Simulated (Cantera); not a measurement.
Input: 1 mol SF6, 1.3 mol H2O, at 1250 K and 74.0 bar.

Cantera equilibrium calculation (NASA polynomials, part measured and part estimated; ideal gas, pure solids and liquids). Candidate condensed phases: H2O, H2SO4, S; 43 gas species. The ideal-gas law is rough above about 30 bar. The tables' values for SOF2 are old estimates; treat these amounts as uncertain. Rates play no part.

What is the equilibrium state?


| Item | Value |
|---|---|
| x(HF) | 0.721 |
| x(SO2F2) | 0.180 |
| x(SF6) | 0.0971 |
| x(H2F2) | 0.000763 |
| x(SF4) | 0.000401 |
| x(O2) | 0.000294 |
| x(SOF2) | 0.000188 |
| x(F) | 1.38e-5 |
| x(SF5) | 7.23e-6 |
| gas amount | 3.598 mol |
| log10 activity of S(l) (absent) | -14.34 |
